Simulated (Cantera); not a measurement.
A perfectly stirred reactor is fed with C2H4 : O2 : N2 = 1 : 3.95 : 11.8 (molar parts), equivalence ratio 0.76, at 1.00 bar; it is adiabatic with a 548 K inlet, and is followed from long to short residence time, starting on the burning branch (τ in s: 0.021, 0.012, 0.0074, 0.0044, 0.0026, 0.0016, 0.00092, 0.00055, 0.00033, 0.00019, 0.00012, 6.9e-05, 4.1e-05).

Computed with Cantera and GRI-Mech 3.0 (53 species, 325 reactions). GRI-Mech 3.0 was tuned for natural gas; its chemistry of ethylene as a main component is partial and can be far from experiment.

One state of this run: T (K) = 2402; x C2H4 = 3.65e-6; x O2 = 0.0589; x CH4 = 6.59e-8; x CH2 = 2.15e-7; x H2O = 0.110; x H2 = 0.00244. x: mole fraction; the columns are a selection and need not sum to one.

Q: Which value of τ (s) does it belong to?
A) 0.0074
B) 0.00092
C) 0.012
D) 4.1e-5

A: C, 0.012
